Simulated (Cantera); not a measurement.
Predominance diagram of Al at 900 K against the partial pressures of O2 and N2 (log10, bar). Cantera with NASA thermochemical tables; ideal gases at 1 bar, condensed phases pure. Candidates: Al(s), AlN(s), Al2O3(s). Only these pure phases compete in this equilibrium. 

```
log p(N2) \ log p(O2)
        columns: -50, -47.3, -44.6, -41.9, -39.3, -36.6, -33.9, -31.2, -28.5, -25.8, -23.2, -20.5, -17.8, -15.1, -12.4, -9.7, -7.1, -4.4, -1.7, 1
      0  A A A A A B B B B B B B B B B B B B B B
   -1.4  A A A A A B B B B B B B B B B B B B B B
   -2.7  A A A A A B B B B B B B B B B B B B B B
   -4.1  A A A A B B B B B B B B B B B B B B B B
   -5.4  A A A A B B B B B B B B B B B B B B B B
   -6.8  A A A A B B B B B B B B B B B B B B B B
   -8.1  A A A B B B B B B B B B B B B B B B B B
   -9.5  A A A B B B B B B B B B B B B B B B B B
  -10.9  A A A B B B B B B B B B B B B B B B B B
  -12.2  A A B B B B B B B B B B B B B B B B B B
  -13.6  A A B B B B B B B B B B B B B B B B B B
  -14.9  A A B B B B B B B B B B B B B B B B B B
  -16.3  A B B B B B B B B B B B B B B B B B B B
  -17.6  A B B B B B B B B B B B B B B B B B B B
    -19  A B B B B B B B B B B B B B B B B B B B
```

A: AlN(s); B: Al2O3(s).
